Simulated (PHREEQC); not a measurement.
PHREEQC input (ion-association model, phreeqc.dat):

```
SOLUTION 1
  temp 52
  units mg/L
  pH 3.45
  pe 9.8
  Na 85.4
  K 10.9
  Ca 170
  Mg 5.44
  Cl 71
  S(6) 547 as SO4
  B 0.0505
  Cu(2) 3.71
  O(0) 0.661
  Br 0.457
END
```

Output (species under 1e-12 mol/kgw left out):

```
Initial solution 1.

-----------------------------Solution composition------------------------------

	Elements           Molality       Moles

	B                 4.676e-06   4.676e-06
	Br                5.724e-06   5.724e-06
	Ca                4.245e-03   4.245e-03
	Cl                2.004e-03   2.004e-03
	Cu(2)             5.844e-05   5.844e-05
	K                 2.790e-04   2.790e-04
	Mg                2.240e-04   2.240e-04
	Na                3.718e-03   3.718e-03
	O(0)              4.135e-05   4.135e-05
	S(6)              5.699e-03   5.699e-03

----------------------------Description of solution----------------------------

                                       pH  =   3.450
                                       pe  =   9.800
    Specific Conductance (µS/cm,  52°C)  = 2301
                        Density (g/cm³)  =   0.98793
                               Volume (L)  =   1.01312
                        Activity of water  =   1.000
                 Ionic strength (mol/kgw)  =   1.882e-02
                       Mass of water (kg)  =   1.000e+00
                 Total alkalinity (eq/kg)  =  -5.938e-04
                       Temperature (°C)  =  52.00
                  Electrical balance (eq)  =   2.376e-04
 Percent error, 100*(Cat-|An|)/(Cat+|An|)  =   1.07
                               Iterations  =   4
                                  Total H  = 1.110130e+02
                                  Total O  = 5.552907e+01

---------------------------------Redox couples---------------------------------

	Redox couple             pe  Eh (volts)

	O(-2)/O(0)          14.8484      0.9579

----------------------------Distribution of species----------------------------

                                               Log       Log       Log    mole V
   Species          Molality    Activity  Molality  Activity     Gamma  cm³/mol

   H+              4.001e-04   3.548e-04    -3.398    -3.450    -0.052      0.00
   OH-             2.009e-10   1.735e-10    -9.697    -9.761    -0.063     -3.67
   H2O             5.551e+01   9.997e-01     1.744    -0.000     0.000     18.25
B             4.676e-06
   H3BO3           4.676e-06   4.696e-06    -5.330    -5.328     0.002     40.75
   H2BO3-          1.379e-11   1.197e-11   -10.860   -10.922    -0.062     (0)
Br            5.724e-06
   Br-             5.724e-06   4.931e-06    -5.242    -5.307    -0.065     25.23
Ca            4.245e-03
   Ca+2            3.241e-03   1.879e-03    -2.489    -2.726    -0.237    -17.83
   CaSO4           9.998e-04   1.004e-03    -3.000    -2.998     0.002      8.23
   CaHSO4+         4.279e-06   3.712e-06    -5.369    -5.430    -0.062     (0)
   CaOH+           1.013e-12   8.788e-13   -11.994   -12.056    -0.062     (0)
Cl            2.004e-03
   Cl-             2.004e-03   1.734e-03    -2.698    -2.761    -0.063     18.33
   CuCl+           4.554e-07   3.946e-07    -6.342    -6.404    -0.062     -4.26
   CuCl2           4.782e-10   4.802e-10    -9.320    -9.319     0.002     53.56
Cu(2)         5.844e-05
   Cu+2            4.284e-05   2.516e-05    -4.368    -4.599    -0.231    -26.80
   CuSO4           1.514e-05   1.521e-05    -4.820    -4.818     0.002     15.51
   CuCl+           4.554e-07   3.946e-07    -6.342    -6.404    -0.062     -4.26
   CuOH+           8.180e-10   7.088e-10    -9.087    -9.149    -0.062     (0)
   CuCl2           4.782e-10   4.802e-10    -9.320    -9.319     0.002     53.56
   Cu2(OH)2+2      4.535e-12   2.568e-12   -11.343   -11.590    -0.247     (0)
   Cu(OH)2         4.154e-12   4.173e-12   -11.381   -11.380     0.002     (0)
K             2.790e-04
   K+              2.717e-04   2.349e-04    -3.566    -3.629    -0.063      9.72
   KSO4-           7.269e-06   6.345e-06    -5.139    -5.198    -0.059     34.45
Mg            2.240e-04
   Mg+2            1.360e-04   7.979e-05    -3.866    -4.098    -0.232    -22.46
   MgSO4           8.793e-05   8.831e-05    -4.056    -4.054     0.002      6.57
   MgOH+           8.701e-12   7.634e-12   -11.060   -11.117    -0.057     (0)
Na            3.718e-03
   Na+             3.665e-03   3.188e-03    -2.436    -2.497    -0.061     -0.32
   NaSO4-          5.344e-05   4.664e-05    -4.272    -4.331    -0.059     13.15
O(0)          4.135e-05
   O2              2.067e-05   2.076e-05    -4.685    -4.683     0.002     32.02
S(6)          5.699e-03
   SO4-2           4.342e-03   2.495e-03    -2.362    -2.603    -0.241     16.59
   CaSO4           9.998e-04   1.004e-03    -3.000    -2.998     0.002      8.23
   HSO4-           1.894e-04   1.643e-04    -3.723    -3.784    -0.062     41.42
   MgSO4           8.793e-05   8.831e-05    -4.056    -4.054     0.002      6.57
   NaSO4-          5.344e-05   4.664e-05    -4.272    -4.331    -0.059     13.15
   CuSO4           1.514e-05   1.521e-05    -4.820    -4.818     0.002     15.51
   KSO4-           7.269e-06   6.345e-06    -5.139    -5.198    -0.059     34.45
   CaHSO4+         4.279e-06   3.712e-06    -5.369    -5.430    -0.062     (0)

------------------------------Saturation indices-------------------------------

  Phase               SI** log IAP   log K(325 K,   1 atm)

  Gypsum           -0.70     -5.33   -4.63  CaSO4:2H2O
  H2(g)           -26.62    -29.76   -3.14  H2
  H2O(g)           -0.87     -0.00    0.87  H2O
  Halite           -6.85     -5.26    1.59  NaCl
  O2(g)            -1.64     -4.68   -3.04  O2
  Sylvite          -7.41     -6.39    1.02  KCl

**For a gas, SI = log10(fugacity). Fugacity = pressure * phi / 1 atm.
  For ideal gases, phi = 1.
```

No solid was allowed to form. At this temperature some constants are extrapolated from 25 °C, and those without enthalpy data are left unchanged. Rows of some solids may be left out of the saturation table. Solids whose constants lack an enthalpy keep their 25 °C log K in the table.
